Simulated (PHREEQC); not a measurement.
Part of a PHREEQC output (ion-association model, wateq4f.dat) (species under 1e-09 mol/kgw left out):

```
Initial solution 1.

-----------------------------Solution composition------------------------------

	Elements           Molality       Moles

	B                 3.800e-05   3.800e-05
	F                 9.800e-04   9.800e-04
	K                 4.900e-04   4.900e-04
	Na                6.700e-02   6.700e-02

----------------------------Description of solution----------------------------

                                       pH  =  12.721      Charge balance
                                       pe  =   4.000
                        Activity of water  =   0.998
                 Ionic strength (mol/kgw)  =   6.747e-02
                       Mass of water (kg)  =   1.000e+00
                 Total alkalinity (eq/kg)  =   6.651e-02
                       Temperature (°C)  =  25.00
                  Electrical balance (eq)  =   0.000e+00
 Percent error, 100*(Cat-|An|)/(Cat+|An|)  =   0.00
                               Iterations  =   9
                                  Total H  = 1.110790e+02
                                  Total O  = 5.557280e+01

----------------------------Distribution of species----------------------------

                                               Log       Log       Log    mole V
   Species          Molality    Activity  Molality  Activity     Gamma  cm³/mol

   OH-             6.647e-02   5.256e-02    -1.177    -1.279    -0.102     (0)
   H2O             5.551e+01   9.977e-01     1.744    -0.001     0.000     18.07
B             3.800e-05
   H2BO3-          3.799e-05   2.955e-05    -4.420    -4.530    -0.109     (0)
   H3BO3           9.607e-09   9.757e-09    -8.017    -8.011     0.007     (0)
F             9.800e-04
   F-              9.569e-04   7.566e-04    -3.019    -3.121    -0.102     (0)
   NaF             2.314e-05   2.350e-05    -4.636    -4.629     0.007     (0)
K             4.900e-04
   K+              4.900e-04   3.883e-04    -3.310    -3.411    -0.101     (0)
Na            6.700e-02
   Na+             6.698e-02   5.398e-02    -1.174    -1.268    -0.094     (0)
   NaF             2.314e-05   2.350e-05    -4.636    -4.629     0.007     (0)

------------------------------Saturation indices-------------------------------

  Phase               SI** log IAP   log K(298 K,   1 atm)

  H2(g)           -33.44    -36.59   -3.15  H2
  H2O(g)           -1.51     -0.00    1.51  H2O
  O2(g)           -16.31    -19.20   -2.89  O2

**For a gas, SI = log10(fugacity). Fugacity = pressure * phi / 1 atm.
  For ideal gases, phi = 1.
```

Question: What share of the F does its main species hold, and what mean charge does dissolved F carry?

Answer: F- holds 98 % of the F; over all its species the charge per F is -0.98.

Precipitation was switched off in this run. Complexes and solids missing from the database can't appear. Real BF4- forms and hydrolyses slowly; the run takes it at equilibrium. Rows of some solids may be left out of the saturation table. The pe isn't typed and stays at its default of 4, so the indices of metals, sulfur and redox gases mean little.
